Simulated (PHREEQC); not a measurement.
Copper plating or etch bath

Make-up at 25 °C: 0.11 mol/kgw Cu(NO3)2, 0.001 mol/kgw HNO3 and 7.7e-05 mol/kgw FeCl3. Closed to the air; pH follows from the charge balance.

The numbers come from PHREEQC with the ion-association model, phreeqc.dat.

Task: Give the saturation index SI = log(IAP/K) of Fe(OH)3(a) (Fe(OH)3), Goethite (FeOOH), Hematite (Fe2O3), before anything precipitates. Which could form?

Result: Fe(OH)3(a) -1.43; Goethite +4.46; Hematite +10.93. Supersaturated: Goethite, Hematite. (pH 3.08.)

A positive SI says that a solid can form, not how fast.
